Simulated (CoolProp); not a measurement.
A single-stage vapour-compression cycle with the fluid: evaporating at 246.15 K (dew point), condensing at 315.15 K (bubble point), superheat 8 K, subcooling 8 K, compressor efficiency 0.6, no pressure losses. The same conditions are run with several fluids, on thermodynamics alone (safety and materials aside).

The numbers come from the reference Helmholtz-energy equation of state of each fluid (C3F8 (R218): Lemmon 2006; R143a: Lemmon and Jacobsen 2000; R1234ze(E): Thol 2016; 1-butene: Lemmon 2005; propylene: Lemmon 2013; R124: de Vries 1995) in CoolProp.

| fluid | cooling COP | pressure ratio | discharge temperature (K) | refrigerating effect (kJ/kg) | volumetric capacity (kJ/m³) |
|---|---|---|---|---|---|
| C3F8 (R218) | 1.14 | 8.66 | 318.1 | 41.0 | 601 |
| R143a | ___ | 7.93 | 360.6 | 126 | ___ |
| R1234ze(E) | 1.60 | 11.5 | 352.4 | 125 | ___ |
| 1-butene | 1.72 | 11.5 | ___ | 287 | 325 |
| propylene | 1.60 | ___ | 375.3 | 275 | 1380 |
| R124 | ___ | 12.2 | 354.6 | ___ | 380 |

Complete the blanks.


- R143a, cooling COP: 1.49
- R143a, volumetric capacity (kJ/m³): 1310
- R1234ze(E), volumetric capacity (kJ/m³): 491
- 1-butene, discharge temperature (K): 366.8
- propylene, pressure ratio: 7.27
- R124, cooling COP: 1.64
- R124, refrigerating effect (kJ/kg): 111
